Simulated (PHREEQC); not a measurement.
A made-up water analysis in mmol/kgw, 25 °C, pH 1.88, pe 11.6: Na 19.5; K 0.345; Ca 8.31; Mg 1.22; Cl 2.97; S(6) 60; Al 0.148; Si 0.906; Fe(3) 1.48; Mn(2) 0.164.

Valence states are taken as typed.

Computed with PHREEQC (ion-association model, wateq4f.dat).

Give the saturation index SI = log(IAP/K) of Epsomite (MgSO4:7H2O), Hematite (Fe2O3), Quartz (SiO2), before anything precipitates. Which could form?

Epsomite -3.42; Hematite +4.90; Quartz +0.95. Supersaturated: Hematite, Quartz. (pH 1.88.)

A positive SI says that a solid can form, not how fast.
